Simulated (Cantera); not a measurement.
Input (Python, Cantera):

```python
import numpy as np
import cantera as ct

gas = ct.Solution("gri30.yaml")
gas.TPX = 598, 1000000, {'CH4': 1, 'O2': 3.39, 'N2': 12.7}
inlet = ct.Reservoir(gas, clone=True)
gas.equilibrate("HP")  # start burning
reactor = ct.IdealGasConstPressureReactor(gas, energy="on", clone=False)
exhaust = ct.Reservoir(gas, clone=True)
tau = [0.15, 0.046, 0.013, 0.0039, 0.0012, 0.00034, 0.0001, 3e-05, 8.7e-06][0]
for a, b in ((inlet, reactor), (reactor, exhaust)):
    ct.MassFlowController(a, b, mdot=lambda t: reactor.mass / tau)
net = ct.ReactorNet([reactor])
show = ['CH4', 'O2', 'NO', 'N2O', 'H2O2', 'CH2CO', 'C2H']

rows = []
print(f"{'tau/s':>10s}{'T/K':>9s}" + "".join(f"{s:>11s}" for s in show))
for tau in [0.15, 0.046, 0.013, 0.0039, 0.0012, 0.00034, 0.0001, 3e-05, 8.7e-06]:
    net.initial_time = 0.0
    net.advance(30 * tau)
    before = gas.X
    net.advance(40 * tau)
    drift = np.max(np.abs(gas.X - before) / (gas.X + 1e-9))
    rows.append([gas.T, *gas[show].X, drift])
    print(f"{tau:10.3e}{gas.T:9.1f}" + "".join(f"{x:11.3e}" for x in gas[show].X))
```

Output:

```
     tau/s      T/K        CH4         O2         NO        N2O       H2O2      CH2CO        C2H
 1.500e-01   1887.0  1.664e-06  8.115e-02  9.619e-05  6.198e-07  1.384e-07  5.935e-11  5.660e-14
 4.600e-02   1886.5  5.001e-06  8.121e-02  3.681e-05  7.060e-07  1.528e-07  4.981e-10  4.982e-13
 1.300e-02   1884.6  1.459e-05  8.128e-02  1.696e-05  9.582e-07  1.949e-07  4.007e-09  3.894e-12
 3.900e-03   1880.1  3.644e-05  8.146e-02  1.112e-05  1.472e-06  2.867e-07  2.244e-08  1.990e-11
 1.200e-03   1870.6  8.556e-05  8.190e-02  8.855e-06  2.188e-06  4.572e-07  1.012e-07  7.598e-11
 3.400e-04   1846.6  2.224e-04  8.325e-02  6.554e-06  2.622e-06  7.865e-07  4.876e-07  2.645e-10
 1.000e-04   1772.3  8.168e-04  8.837e-02  2.719e-06  1.920e-06  1.577e-06  4.154e-06  9.503e-10
 3.000e-05    598.0  5.851e-02  1.984e-01  5.228e-20  7.761e-20  2.060e-18  1.853e-18  8.819e-44
 8.700e-06    598.0  5.851e-02  1.984e-01  1.026e-21  1.523e-21  4.042e-20  3.635e-20  2.244e-46
```

Detailed kinetics in Cantera: GRI-Mech 3.0 (53 species, 325 reactions).
